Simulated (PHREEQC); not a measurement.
PHREEQC input (ion-association model, wateq4f.dat):

```
SOLUTION 1
  temp 25
  units mmol/kgw
  pH 7 charge
  S(6) 16.063
  Ni 16
  Cl 0.56
  Ca 0.28
END
```

Output (species under 1e-08 mol/kgw left out):

```
Initial solution 1.

-----------------------------Solution composition------------------------------

	Elements           Molality       Moles

	Ca                2.800e-04   2.800e-04
	Cl                5.600e-04   5.600e-04
	Ni                1.600e-02   1.600e-02
	S(6)              1.606e-02   1.606e-02

----------------------------Description of solution----------------------------

                                       pH  =   4.148      Charge balance
                                       pe  =   4.000
                        Activity of water  =   1.000
                 Ionic strength (mol/kgw)  =   4.410e-02
                       Mass of water (kg)  =   1.000e+00
                 Total alkalinity (eq/kg)  =  -1.260e-04
                       Temperature (°C)  =  25.00
                  Electrical balance (eq)  =   1.299e-11
 Percent error, 100*(Cat-|An|)/(Cat+|An|)  =   0.00
                               Iterations  =   8
                                  Total H  = 1.110126e+02
                                  Total O  = 5.557047e+01

----------------------------Distribution of species----------------------------

                                               Log       Log       Log    mole V
   Species          Molality    Activity  Molality  Activity     Gamma  cm³/mol

   H+              8.281e-05   7.112e-05    -4.082    -4.148    -0.066      0.00
   H2O             5.551e+01   9.995e-01     1.744    -0.000     0.000     18.07
Ca            2.800e-04
   Ca+2            1.868e-04   9.123e-05    -3.729    -4.040    -0.311     (0)
   CaSO4           9.315e-05   9.410e-05    -4.031    -4.026     0.004     (0)
   CaHSO4+         4.733e-08   3.921e-08    -7.325    -7.407    -0.082     (0)
Cl            5.600e-04
   Cl-             5.529e-04   4.540e-04    -3.257    -3.343    -0.086     (0)
   NiCl+           7.052e-06   5.842e-06    -5.152    -5.233    -0.082     (0)
Ni            1.600e-02
   Ni+2            1.088e-02   5.123e-03    -1.963    -2.291    -0.327     (0)
   NiSO4           5.112e-03   5.164e-03    -2.291    -2.287     0.004     (0)
   NiCl+           7.052e-06   5.842e-06    -5.152    -5.233    -0.082     (0)
   Ni(SO4)2-2      3.044e-06   1.434e-06    -5.516    -5.844    -0.327     (0)
   NiOH+           1.200e-08   9.937e-09    -7.921    -8.003    -0.082     (0)
S(6)          1.606e-02
   SO4-2           1.081e-02   5.170e-03    -1.966    -2.287    -0.320     (0)
   NiSO4           5.112e-03   5.164e-03    -2.291    -2.287     0.004     (0)
   CaSO4           9.315e-05   9.410e-05    -4.031    -4.026     0.004     (0)
   HSO4-           4.315e-05   3.575e-05    -4.365    -4.447    -0.082     (0)
   Ni(SO4)2-2      3.044e-06   1.434e-06    -5.516    -5.844    -0.327     (0)
   CaHSO4+         4.733e-08   3.921e-08    -7.325    -7.407    -0.082     (0)

------------------------------Saturation indices-------------------------------

  Phase               SI** log IAP   log K(298 K,   1 atm)

  Bunsenite        -6.44      6.01   12.45  NiO
  Gypsum           -1.75     -6.33   -4.58  CaSO4:2H2O
  H2(g)           -16.30    -19.45   -3.15  H2
  H2O(g)           -1.51     -0.00    1.51  H2O
  Morenosite       -2.22     -4.58   -2.36  NiSO4:7H2O
  Ni(OH)2          -4.79      6.01   10.80  Ni(OH)2
  Ni4(OH)6SO4     -18.56     13.44   32.00  Ni4(OH)6SO4
  O2(g)           -50.60    -53.49   -2.89  O2
  Portlandite     -18.54      4.26   22.80  Ca(OH)2
  Retgersite       -2.54     -4.58   -2.04  NiSO4:6H2O

**For a gas, SI = log10(fugacity). Fugacity = pressure * phi / 1 atm.
  For ideal gases, phi = 1.
```

This is a speciation only: nothing precipitates in the calculation. Rows of some solids may be left out of the saturation table. The pe isn't typed and stays at its default of 4, so the indices of metals, sulfur and redox gases mean little.
